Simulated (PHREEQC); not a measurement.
Part of a PHREEQC output (ion-association model, phreeqc.dat) (species under 1e-09 mol/kgw left out):

```
Initial solution 1.

-----------------------------Solution composition------------------------------

	Elements           Molality       Moles

	Cd                9.300e-03   9.300e-03
	Cl                3.260e-02   3.260e-02
	K                 1.400e-02   1.400e-02

----------------------------Description of solution----------------------------

                                       pH  =   5.882      Charge balance
                                       pe  =   4.000
    Specific Conductance (µS/cm,  25°C)  = 3067
                        Density (g/cm³)  =   0.99920
                               Volume (L)  =   1.00355
                        Activity of water  =   0.999
                 Ionic strength (mol/kgw)  =   3.056e-02
                       Mass of water (kg)  =   1.000e+00
                 Total alkalinity (eq/kg)  =  -4.232e-18
                       Temperature (°C)  =  25.00
                  Electrical balance (eq)  =  -4.042e-18
 Percent error, 100*(Cat-|An|)/(Cat+|An|)  =  -0.00
                               Iterations  =   5
                                  Total H  = 1.110124e+02
                                  Total O  = 5.550622e+01

----------------------------Distribution of species----------------------------

                                               Log       Log       Log    mole V
   Species          Molality    Activity  Molality  Activity     Gamma  cm³/mol

   H+              1.503e-06   1.312e-06    -5.823    -5.882    -0.059      0.00
   OH-             9.142e-09   7.705e-09    -8.039    -8.113    -0.074     -3.94
   H2O             5.551e+01   9.991e-01     1.744    -0.000     0.000     18.07
Cd            9.300e-03
   CdCl+           5.055e-03   4.291e-03    -2.296    -2.367    -0.071      6.16
   Cd+2            3.835e-03   1.990e-03    -2.416    -2.701    -0.285    -18.35
   CdCl2           4.009e-04   4.038e-04    -3.397    -3.394     0.003     23.14
   CdCl3-          6.775e-06   5.751e-06    -5.169    -5.240    -0.071     69.45
   CdOHCl          1.340e-06   1.349e-06    -5.873    -5.870     0.003     (0)
   CdOH+           1.485e-07   1.260e-07    -6.828    -6.900    -0.071     (0)
   Cd2OH+3         5.375e-09   1.229e-09    -8.270    -8.911    -0.641     (0)
Cl            3.260e-02
   Cl-             2.672e-02   2.257e-02    -1.573    -1.646    -0.073     18.21
   CdCl+           5.055e-03   4.291e-03    -2.296    -2.367    -0.071      6.16
   CdCl2           4.009e-04   4.038e-04    -3.397    -3.394     0.003     23.14
   CdCl3-          6.775e-06   5.751e-06    -5.169    -5.240    -0.071     69.45
   CdOHCl          1.340e-06   1.349e-06    -5.873    -5.870     0.003     (0)
K             1.400e-02
   K+              1.400e-02   1.181e-02    -1.854    -1.928    -0.074      9.13

------------------------------Saturation indices-------------------------------

  Phase               SI** log IAP   log K(298 K,   1 atm)

  Cd(OH)2          -4.59      9.06   13.65  Cd(OH)2
  H2(g)           -19.81    -22.91   -3.10  H2
  H2O(g)           -1.50     -0.00    1.50  H2O
  O2(g)           -43.66    -46.55   -2.89  O2
  Sylvite          -4.47     -3.57    0.90  KCl

**For a gas, SI = log10(fugacity). Fugacity = pressure * phi / 1 atm.
  For ideal gases, phi = 1.
```

Q: What share of the Cd does its main species hold, and what mean charge does dissolved Cd carry?

A: CdCl+ holds 54 % of the Cd; over all its species the charge per Cd is 1.37.

Precipitation was switched off in this run. Species that the database lacks are ignored. Rows of some solids may be left out of the saturation table. The pe isn't typed and stays at its default of 4, so the indices of metals, sulfur and redox gases mean little. The printed conductance leaves out ions that have no diffusion coefficient in the database.
